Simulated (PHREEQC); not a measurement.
PHREEQC input (ion-association model, wateq4f.dat):

```
SOLUTION 1
  temp 20
  units mol/kgw
  pH 7 charge
  N(5) 0.2167
  Ag 0.216
  Zn 0.00035
END
```

Output:

```
Initial solution 1.

-----------------------------Solution composition------------------------------

	Elements           Molality       Moles

	Ag                2.160e-01   2.160e-01
	N(5)              2.167e-01   2.167e-01
	Zn                3.500e-04   3.500e-04

----------------------------Description of solution----------------------------

                                       pH  =   6.330      Charge balance
                                       pe  =   4.000
                        Activity of water  =   0.993
                 Ionic strength (mol/kgw)  =   2.063e-01
                       Mass of water (kg)  =   1.000e+00
                 Total alkalinity (eq/kg)  =   1.412e-13
                       Temperature (°C)  =  20.00
                  Electrical balance (eq)  =   3.087e-12
 Percent error, 100*(Cat-|An|)/(Cat+|An|)  =   0.00
                               Iterations  =   4
                                  Total H  = 1.110124e+02
                                  Total O  = 5.615632e+01

----------------------------Distribution of species----------------------------

                                               Log       Log       Log    mole V
   Species          Molality    Activity  Molality  Activity     Gamma  cm³/mol

   H+              5.859e-07   4.674e-07    -6.232    -6.330    -0.098      0.00
   OH-             2.042e-08   1.442e-08    -7.690    -7.841    -0.151     (0)
   H2O             5.551e+01   9.928e-01     1.744    -0.003     0.000     18.05
Ag            2.160e-01
   Ag+             2.053e-01   1.533e-01    -0.688    -0.814    -0.127     (0)
   AgNO3           1.072e-02   1.124e-02    -1.970    -1.949     0.021     (0)
   AgOH            3.106e-07   3.258e-07    -6.508    -6.487     0.021     (0)
   Ag(OH)2-        9.263e-13   6.920e-13   -12.033   -12.160    -0.127     (0)
H(0)          3.103e-24
   H2              1.551e-24   1.627e-24   -23.809   -23.789     0.021     (0)
N(5)          2.167e-01
   NO3-            2.060e-01   1.429e-01    -0.686    -0.845    -0.159     (0)
   AgNO3           1.072e-02   1.124e-02    -1.970    -1.949     0.021     (0)
O(0)          0.000e+00
   O2              0.000e+00   0.000e+00   -46.471   -46.450     0.021     (0)
Zn            3.500e-04
   Zn+2            3.498e-04   1.144e-04    -3.456    -3.942    -0.485     (0)
   ZnOH+           2.425e-07   1.811e-07    -6.615    -6.742    -0.127     (0)
   Zn(OH)2         6.196e-09   6.498e-09    -8.208    -8.187     0.021     (0)
   Zn(OH)3-        5.843e-14   4.365e-14   -13.233   -13.360    -0.127     (0)
   Zn(OH)4-2       4.719e-20   1.469e-20   -19.326   -19.833    -0.507     (0)

------------------------------Saturation indices-------------------------------

  Phase               SI** log IAP   log K(293 K,   1 atm)

  Ag2O             -1.68     11.03   12.71  Ag2O
  AgMetal           9.01     -4.81  -13.83  Ag
  H2(g)           -20.66    -23.79   -3.13  H2
  H2O(g)           -1.64     -0.00    1.64  H2O
  O2(g)           -43.60    -46.45   -2.85  O2
  Zincite(c)       -2.70      8.72   11.41  ZnO
  Zn(NO3)2:6H2O    -9.02     -5.65    3.37  Zn(NO3)2:6H2O
  Zn(OH)2-a        -3.74      8.71   12.45  Zn(OH)2
  Zn(OH)2-b        -3.04      8.71   11.75  Zn(OH)2
  Zn(OH)2-c        -3.49      8.71   12.20  Zn(OH)2
  Zn(OH)2-e        -2.79      8.71   11.50  Zn(OH)2
  Zn(OH)2-g        -3.00      8.71   11.71  Zn(OH)2
  ZnMetal         -38.16    -11.94   26.22  Zn
  ZnO(a)           -2.59      8.72   11.31  ZnO

**For a gas, SI = log10(fugacity). Fugacity = pressure * phi / 1 atm.
  For ideal gases, phi = 1.
```

This is a speciation only: nothing precipitates in the calculation. Complexes and solids missing from the database can't appear. Rows of some solids may be left out of the saturation table. The pe isn't typed and stays at its default of 4, so the indices of metals, sulfur and redox gases mean little.
